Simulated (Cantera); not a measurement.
Reactions in the system H-N-O-V

Cantera with NASA thermochemical tables; ideal gases at 1 bar, condensed phases pure. Values are per mole of reaction as written; species without (g) are pure solids or liquids, kept so even where they would boil at 1 bar. VN, VO: taken at fixed stoichiometry.

9 H2(g) + 4 V + 6 NO(g) → 2 V2O3 + 6 NH3(g)

| T (K) | ΔH° (kJ) | ΔS° (J/K) | ΔG° (kJ) | log10 K |
|---|---|---|---|---|
| 750 | -3285.2 | -1260.8 | -2339.7 | 162.95 |
| 950 | -3285.4 | -1261.1 | -2087.4 | 114.77 |
| 1150 | -3281.0 | -1257.0 | -1835.5 | 83.37 |
| 1350 | -3273.3 | -1250.8 | -1584.8 | 61.32 |
| 1550 | -3262.7 | -1243.5 | -1335.3 | 45.00 |

NH3(g) + 2 VO2(g) → VO + VN + 3 OH(g)

```json
[
 {"T (K)": "750", "ΔH° (kJ)": "0.0", "ΔS° (J/K)": "-54.7", "ΔG° (kJ)": "41.0", "log10 K": "-2.85"},
 {"T (K)": "950", "ΔH° (kJ)": "7.6", "ΔS° (J/K)": "-45.7", "ΔG° (kJ)": "51.0", "log10 K": "-2.80"},
 {"T (K)": "1150", "ΔH° (kJ)": "15.4", "ΔS° (J/K)": "-38.2", "ΔG° (kJ)": "59.4", "log10 K": "-2.70"},
 {"T (K)": "1350", "ΔH° (kJ)": "23.9", "ΔS° (J/K)": "-31.5", "ΔG° (kJ)": "66.3", "log10 K": "-2.57"},
 {"T (K)": "1550", "ΔH° (kJ)": "33.0", "ΔS° (J/K)": "-25.1", "ΔG° (kJ)": "72.0", "log10 K": "-2.43"}
]
```
